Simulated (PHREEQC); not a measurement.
PHREEQC input (ion-association model, phreeqc.dat):

```
SOLUTION 1
  temp 20
  units mol/kgw
  pH 7 charge
  C(4) 0.035
  Na 0.07
  B 0.000143
  Br 0.17
  K 0.17
END
```

Output (species under 1e-10 mol/kgw left out):

```
Initial solution 1.

-----------------------------Solution composition------------------------------

	Elements           Molality       Moles

	B                 1.430e-04   1.430e-04
	Br                1.700e-01   1.700e-01
	C(4)              3.500e-02   3.500e-02
	K                 1.700e-01   1.700e-01
	Na                7.000e-02   7.000e-02

----------------------------Description of solution----------------------------

                                       pH  =  11.183      Charge balance
                                       pe  =   4.000
    Specific Conductance (µS/cm,  20°C)  = 21863
                        Density (g/cm³)  =   1.01642
                               Volume (L)  =   1.00743
                        Activity of water  =   0.993
                 Ionic strength (mol/kgw)  =   2.595e-01
                       Mass of water (kg)  =   1.000e+00
                 Total alkalinity (eq/kg)  =   7.000e-02
                       Total CO2 (mol/kg)  =   3.500e-02
                       Temperature (°C)  =  20.00
                  Electrical balance (eq)  =  -7.829e-11
 Percent error, 100*(Cat-|An|)/(Cat+|An|)  =  -0.00
                               Iterations  =   8
                                  Total H  = 1.110159e+02
                                  Total O  = 5.561315e+01

----------------------------Distribution of species----------------------------

                                               Log       Log       Log    mole V
   Species          Molality    Activity  Molality  Activity     Gamma  cm³/mol

   OH-             1.505e-03   1.035e-03    -2.822    -2.985    -0.163     -3.62
   H2O             5.551e+01   9.925e-01     1.744    -0.003     0.000     18.05
B             1.430e-04
   H2BO3-          1.418e-04   1.048e-04    -3.848    -3.980    -0.131     (0)
   H3BO3           1.235e-06   1.311e-06    -5.908    -5.882     0.026     38.83
Br            1.700e-01
   Br-             1.700e-01   1.145e-01    -0.770    -0.941    -0.172     24.71
C(4)          3.500e-02
   CO3-2           2.646e-02   7.596e-03    -1.577    -2.119    -0.542     -3.82
   NaCO3-          6.893e-03   5.094e-03    -2.162    -2.293    -0.131      0.08
   HCO3-           1.617e-03   1.184e-03    -2.791    -2.927    -0.136     25.34
   NaHCO3          3.004e-05   3.189e-05    -4.522    -4.496     0.026      1.80
   CO2             1.776e-08   1.886e-08    -7.750    -7.725     0.026     34.19
K             1.700e-01
   K+              1.700e-01   1.180e-01    -0.770    -0.928    -0.159      9.22
Na            7.000e-02
   Na+             6.308e-02   4.655e-02    -1.200    -1.332    -0.132     -1.12
   NaCO3-          6.893e-03   5.094e-03    -2.162    -2.293    -0.131      0.08
   NaHCO3          3.004e-05   3.189e-05    -4.522    -4.496     0.026      1.80

------------------------------Saturation indices-------------------------------

  Phase               SI** log IAP   log K(293 K,   1 atm)

  CO2(g)           -6.32     -7.72   -1.41  CO2
  H2(g)           -30.41    -33.49   -3.09  H2
  H2O(g)           -1.64     -0.00    1.63  H2O
  O2(g)           -24.19    -27.04   -2.85  O2

**For a gas, SI = log10(fugacity). Fugacity = pressure * phi / 1 atm.
  For ideal gases, phi = 1.
```

Precipitation was switched off in this run. Species that the database lacks are ignored. Rows of some solids may be left out of the saturation table. The pe isn't typed and stays at its default of 4, so the indices of metals, sulfur and redox gases mean little.
